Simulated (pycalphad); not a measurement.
Computed with pycalphad from the COST 507 light-alloy database (1999), at 1 atm. The database dates from 1999; later assessments differ in places, in temperatures and in the compounds included.

Q: Which phases does Al-73 at.% Zr hold at 654 K, with what compositions and amounts?

A: ALZR2 with 66.7 at.% Zr and ALZR3 with 75.0 at.% Zr. The lever rule gives (73 − 66.7)/(75.0 − 66.7) = 0.76 of ALZR3 and 0.24 of ALZR2.

Q: Which phases does Al-72 at.% Zr hold at 1240 K, with what compositions and amounts?

A: ALZR2 with 66.7 at.% Zr and ALZR3 with 75.0 at.% Zr. The lever rule gives (72 − 66.7)/(75.0 − 66.7) = 0.64 of ALZR3 and 0.36 of ALZR2.

Q: Which phases does Al-63 at.% Zr hold at 531 K, with what compositions and amounts?

A: AL2ZR3 with 60.0 at.% Zr and ALZR2 with 66.7 at.% Zr. The lever rule gives (63 − 60.0)/(66.7 − 60.0) = 0.45 of ALZR2 and 0.55 of AL2ZR3.

Q: Which phases does Al-62 at.% Zr hold at 932 K, with what compositions and amounts?

A: AL2ZR3 with 60.0 at.% Zr and ALZR2 with 66.7 at.% Zr. The lever rule gives (62 − 60.0)/(66.7 − 60.0) = 0.30 of ALZR2 and 0.70 of AL2ZR3.

Database names, with the compositions (at.%) that they take in these runs: AL2ZR3: Zr 60 Al 40; ALZR2: Zr 67 Al 33; ALZR3: Zr 75 Al 25.
